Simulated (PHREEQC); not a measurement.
PHREEQC input (ion-association model, phreeqc.dat):

```
SOLUTION 1
  temp 80
  units mg/kgw
  pH 2.61
  pe 12.6
  Na 285
  K 1.89
  Ca 392
  Mg 49.1
  Cl 486
  S(6) 1350 as SO4
  Zn 1.98
  Cu(2) 70.6
END
```

Output (species under 1e-12 mol/kgw left out):

```
Initial solution 1.

-----------------------------Solution composition------------------------------

	Elements           Molality       Moles

	Ca                9.780e-03   9.780e-03
	Cl                1.371e-02   1.371e-02
	Cu(2)             1.111e-03   1.111e-03
	K                 4.834e-05   4.834e-05
	Mg                2.020e-03   2.020e-03
	Na                1.240e-02   1.240e-02
	S(6)              1.405e-02   1.405e-02
	Zn                3.029e-05   3.029e-05

----------------------------Description of solution----------------------------

                                       pH  =   2.610
                                       pe  =  12.600
    Specific Conductance (µS/cm,  80°C)  = 10106
                        Density (g/cm³)  =   0.97402
                               Volume (L)  =   1.02939
                        Activity of water  =   0.999
                 Ionic strength (mol/kgw)  =   4.785e-02
                       Mass of water (kg)  =   1.000e+00
                 Total alkalinity (eq/kg)  =  -6.522e-03
                       Temperature (°C)  =  80.00
                  Electrical balance (eq)  =   3.035e-03
 Percent error, 100*(Cat-|An|)/(Cat+|An|)  =   4.73
                               Iterations  =   6
                                  Total H  = 1.110190e+02
                                  Total O  = 5.556243e+01

----------------------------Distribution of species----------------------------

                                               Log       Log       Log    mole V
   Species          Molality    Activity  Molality  Activity     Gamma  cm³/mol

   H+              2.917e-03   2.455e-03    -2.535    -2.610    -0.075      0.00
   OH-             1.319e-10   1.049e-10    -9.880    -9.979    -0.099     -4.31
   H2O             5.551e+01   9.991e-01     1.744    -0.000     0.000     18.54
Ca            9.780e-03
   Ca+2            7.348e-03   3.230e-03    -2.134    -2.491    -0.357    -18.08
   CaSO4           2.298e-03   2.323e-03    -2.639    -2.634     0.005      8.66
   CaHSO4+         1.347e-04   1.084e-04    -3.870    -3.965    -0.094     (0)
Cl            1.371e-02
   Cl-             1.359e-02   1.085e-02    -1.867    -1.965    -0.098     17.64
   CuCl+           1.168e-04   9.353e-05    -3.933    -4.029    -0.096     -6.98
   ZnCl+           2.387e-06   1.912e-06    -5.622    -5.719    -0.096     16.10
   CuCl2           8.905e-07   9.004e-07    -6.050    -6.046     0.005     66.66
   ZnCl2           2.589e-08   2.618e-08    -7.587    -7.582     0.005     41.85
   ZnCl3-          5.258e-10   4.211e-10    -9.279    -9.376    -0.096     18.70
   CuCl3-          9.854e-11   7.892e-11   -10.006   -10.103    -0.096     (0)
   ZnCl4-2         7.665e-12   3.309e-12   -11.115   -11.480    -0.365    148.29
   ZnOHCl          1.222e-12   1.235e-12   -11.913   -11.908     0.005     (0)
Cu(2)         1.111e-03
   Cu+2            7.314e-04   3.296e-04    -3.136    -3.482    -0.346    -27.54
   CuSO4           2.619e-04   2.648e-04    -3.582    -3.577     0.005     16.92
   CuCl+           1.168e-04   9.353e-05    -3.933    -4.029    -0.096     -6.98
   CuCl2           8.905e-07   9.004e-07    -6.050    -6.046     0.005     66.66
   CuOH+           1.675e-09   1.342e-09    -8.776    -8.872    -0.096     (0)
   Cu2(OH)2+2      1.887e-10   7.917e-11    -9.724   -10.101    -0.377     (0)
   CuCl3-          9.854e-11   7.892e-11   -10.006   -10.103    -0.096     (0)
   Cu(OH)2         1.128e-12   1.141e-12   -11.948   -11.943     0.005     (0)
K             4.834e-05
   K+              4.629e-05   3.690e-05    -4.335    -4.433    -0.099     10.16
   KSO4-           2.044e-06   1.664e-06    -5.690    -5.779    -0.089     34.17
Mg            2.020e-03
   Mg+2            1.016e-03   4.584e-04    -2.993    -3.339    -0.346    -23.32
   MgSO4           1.003e-03   1.015e-03    -2.998    -2.994     0.005      7.00
   MgOH+           5.448e-11   4.486e-11   -10.264   -10.348    -0.084     (0)
Na            1.240e-02
   Na+             1.216e-02   9.841e-03    -1.915    -2.007    -0.092      0.34
   NaSO4-          2.322e-04   1.890e-04    -3.634    -3.723    -0.089     11.01
O(0)          2.770e-10
   O2              1.385e-10   1.401e-10    -9.858    -9.854     0.005     33.17
S(6)          1.405e-02
   SO4-2           6.643e-03   2.855e-03    -2.178    -2.544    -0.367     16.16
   HSO4-           3.469e-03   2.792e-03    -2.460    -2.554    -0.094     41.56
   CaSO4           2.298e-03   2.323e-03    -2.639    -2.634     0.005      8.66
   MgSO4           1.003e-03   1.015e-03    -2.998    -2.994     0.005      7.00
   CuSO4           2.619e-04   2.648e-04    -3.582    -3.577     0.005     16.92
   NaSO4-          2.322e-04   1.890e-04    -3.634    -3.723    -0.089     11.01
   CaHSO4+         1.347e-04   1.084e-04    -3.870    -3.965    -0.094     (0)
   ZnSO4           7.995e-06   8.083e-06    -5.097    -5.092     0.005     16.79
   KSO4-           2.044e-06   1.664e-06    -5.690    -5.779    -0.089     34.17
   Zn(SO4)2-2      3.128e-07   1.312e-07    -6.505    -6.882    -0.377     13.76
Zn            3.029e-05
   Zn+2            1.957e-05   8.447e-06    -4.708    -5.073    -0.365    -27.86
   ZnSO4           7.995e-06   8.083e-06    -5.097    -5.092     0.005     16.79
   ZnCl+           2.387e-06   1.912e-06    -5.622    -5.719    -0.096     16.10
   Zn(SO4)2-2      3.128e-07   1.312e-07    -6.505    -6.882    -0.377     13.76
   ZnCl2           2.589e-08   2.618e-08    -7.587    -7.582     0.005     41.85
   ZnCl3-          5.258e-10   4.211e-10    -9.279    -9.376    -0.096     18.70
   ZnOH+           1.586e-10   1.277e-10    -9.800    -9.894    -0.094     (0)
   ZnCl4-2         7.665e-12   3.309e-12   -11.115   -11.480    -0.365    148.29
   ZnOHCl          1.222e-12   1.235e-12   -11.913   -11.908     0.005     (0)

------------------------------Saturation indices-------------------------------

  Phase               SI** log IAP   log K(353 K,   1 atm)

  Gypsum           -0.30     -5.04   -4.74  CaSO4:2H2O
  H2(g)           -30.64    -33.77   -3.13  H2
  H2O(g)           -0.33     -0.00    0.33  H2O
  Halite           -5.58     -3.97    1.61  NaCl
  O2(g)            -6.75     -9.85   -3.11  O2
  Sylvite          -7.53     -6.40    1.13  KCl
  Zn(OH)2(e)      -11.35      0.15   11.50  Zn(OH)2

**For a gas, SI = log10(fugacity). Fugacity = pressure * phi / 1 atm.
  For ideal gases, phi = 1.
```

This is a speciation only: nothing precipitates in the calculation. Away from 25 °C the constants follow the database's enthalpies or fits; those with neither stay at their 25 °C values. Rows of some solids may be left out of the saturation table. Solids whose constants lack an enthalpy keep their 25 °C log K in the table.
